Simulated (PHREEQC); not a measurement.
0.095 g of hydrous ferric oxide (600 m²/g; 0.2 weak and 0.005 strong sites per Fe, Dzombak-Morel constants, diffuse double layer) in 1 kg of water with 0.3 mol/kgw of an inert sodium salt and 3.8e-07 mol/kgw PbCl2 and 6.4e-06 mol/kgw CdCl2, at 25 °C; the pH is set by adding NaOH or the inert anion's acid. O2 is buffered at 0.21 atm. CO2 from the air is kept out. Precipitation was switched off in this run.

Model: ion-association model, wateq4f.dat, run in PHREEQC.

```json
[
 {"pH": "3", "Pb sorbed (%)": "0.4", "Cd sorbed (%)": "0.0", "surface charge σ (C/m²)": "0.368", "surface potential ψ (mV)": "126"},
 {"pH": "3.67", "Pb sorbed (%)": "7.0", "Cd sorbed (%)": "0.0", "surface charge σ (C/m²)": "?", "surface potential ψ (mV)": "124"},
 {"pH": "4.33", "Pb sorbed (%)": "58.1", "Cd sorbed (%)": "0.0", "surface charge σ (C/m²)": "?", "surface potential ψ (mV)": "120"},
 {"pH": "5", "Pb sorbed (%)": "96.0", "Cd sorbed (%)": "0.2", "surface charge σ (C/m²)": "0.269", "surface potential ψ (mV)": "?"},
 {"pH": "5.67", "Pb sorbed (%)": "99.7", "Cd sorbed (%)": "2.4", "surface charge σ (C/m²)": "0.191", "surface potential ψ (mV)": "93"},
 {"pH": "6.33", "Pb sorbed (%)": "100.0", "Cd sorbed (%)": "20.8", "surface charge σ (C/m²)": "0.122", "surface potential ψ (mV)": "?"},
 {"pH": "7", "Pb sorbed (%)": "100.0", "Cd sorbed (%)": "59.2", "surface charge σ (C/m²)": "0.068", "surface potential ψ (mV)": "?"},
 {"pH": "7.67", "Pb sorbed (%)": "100.0", "Cd sorbed (%)": "?", "surface charge σ (C/m²)": "0.027", "surface potential ψ (mV)": "21"},
 {"pH": "8.33", "Pb sorbed (%)": "100.0", "Cd sorbed (%)": "?", "surface charge σ (C/m²)": "-0.009", "surface potential ψ (mV)": "-7"},
 {"pH": "9", "Pb sorbed (%)": "100.0", "Cd sorbed (%)": "99.9", "surface charge σ (C/m²)": "-0.047", "surface potential ψ (mV)": "-35"},
 {"pH": "9.67", "Pb sorbed (%)": "100.0", "Cd sorbed (%)": "100.0", "surface charge σ (C/m²)": "-0.096", "surface potential ψ (mV)": "-61"},
 {"pH": "10.33", "Pb sorbed (%)": "100.0", "Cd sorbed (%)": "100.0", "surface charge σ (C/m²)": "-0.158", "surface potential ψ (mV)": "-84"},
 {"pH": "11", "Pb sorbed (%)": "100.0", "Cd sorbed (%)": "100.0", "surface charge σ (C/m²)": "-0.232", "surface potential ψ (mV)": "-102"}
]
```

Task: Some entries are withheld; supply them.

Result: 
- 3.67, surface charge σ (C/m²): 0.359
- 4.33, surface charge σ (C/m²): 0.331
- 5, surface potential ψ (mV): 110
- 6.33, surface potential ψ (mV): 72
- 7, surface potential ψ (mV): 47
- 7.67, Cd sorbed (%): 86.9
- 8.33, Cd sorbed (%): 98.4

Species that the database lacks are ignored. The oxide is taken as insoluble; below pH 4 it would dissolve.
